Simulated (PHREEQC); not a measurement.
Dissolve 0.016 mol/kgw KHCO3, 0.061 mol/kgw Na2HPO4 and 0.15 mol/kgw KCl at 20 °C. Closed to the air; pH follows from the charge balance.

The numbers come from PHREEQC with the ion-association model, phreeqc.dat.

Each row changes one thing in this solution. No solid was allowed to form.

```csv
case,pH,ionic strength (mol/kgw),Na+ (mol/kgw),SI of Sylvite (KCl),SI of Halite (NaCl)
as made,8.55,0.334,0.118,-2.83,-3.62
Na2HPO4 replaced by NaOH at the same molality,…,0.237,0.0578,-2.78,-3.91
temperature from 20 to 75 °C,8.06,0.334,0.117,-3.10,-3.70
KHCO3 replaced by K2HPO4 at the same molality,9.10,0.363,0.118,-2.80,-3.63
Na2HPO4 from 0.061 to 0.0671 mol/kgw,8.56,0.350,0.130,-2.83,-3.59
diluted 2-fold with water,8.66,0.170,0.0597,-3.36,-4.17
KHCO3 replaced by K3PO4 at the same molality,10.88,0.412,0.119,…,-3.63
KHCO3 left out,9.12,0.319,0.119,-2.87,-3.62
```

Question: Fill in the missing entries.

Answer: 
- Na2HPO4 replaced by NaOH at the same molality, pH: 12.66
- KHCO3 replaced by K3PO4 at the same molality, SI of Sylvite (KCl): -2.77

Constants without temperature data keep their 25 °C values here.
